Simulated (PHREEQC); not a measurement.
PHREEQC input (ion-association model, phreeqc.dat):

```
SOLUTION 1
  temp 25
  units mol/kgw
  pH 7 charge
  F 0.2
END
```

Output (species under 1e-12 mol/kgw left out):

```
Initial solution 1.

-----------------------------Solution composition------------------------------

	Elements           Molality       Moles

	F                 2.000e-01   2.000e-01

----------------------------Description of solution----------------------------

                                       pH  =   1.845      Charge balance
                                       pe  =   4.000
    Specific Conductance (µS/cm,  25°C)  = 5580
                        Density (g/cm³)  =   0.99869
                               Volume (L)  =   1.00532
                        Activity of water  =   0.996
                 Ionic strength (mol/kgw)  =   1.592e-02
                       Mass of water (kg)  =   1.000e+00
                 Total alkalinity (eq/kg)  =  -2.000e-01
                       Temperature (°C)  =  25.00
                  Electrical balance (eq)  =  -5.229e-15
 Percent error, 100*(Cat-|An|)/(Cat+|An|)  =  -0.00
                               Iterations  =   9
                                  Total H  = 1.112124e+02
                                  Total O  = 5.550622e+01

----------------------------Distribution of species----------------------------

                                               Log       Log       Log    mole V
   Species          Molality    Activity  Molality  Activity     Gamma  cm³/mol

   H+              1.592e-02   1.429e-02    -1.798    -1.845    -0.047      0.00
   H2O             5.551e+01   9.964e-01     1.744    -0.002     0.000     18.07
F             2.000e-01
   HF              1.776e-01   1.783e-01    -0.750    -0.749     0.002     12.50
   F-              9.467e-03   8.318e-03    -2.024    -2.080    -0.056     -1.23
   HF2-            6.454e-03   5.690e-03    -2.190    -2.245    -0.055     22.15

------------------------------Saturation indices-------------------------------

  Phase               SI** log IAP   log K(298 K,   1 atm)

  H2(g)           -11.74    -14.84   -3.10  H2
  H2O(g)           -1.50     -0.00    1.50  H2O
  O2(g)           -59.81    -62.70   -2.89  O2

**For a gas, SI = log10(fugacity). Fugacity = pressure * phi / 1 atm.
  For ideal gases, phi = 1.
```

Precipitation was switched off in this run. Rows of some solids may be left out of the saturation table. The pe isn't typed and stays at its default of 4, so the indices of metals, sulfur and redox gases mean little. The printed conductance leaves out ions that have no diffusion coefficient in the database.
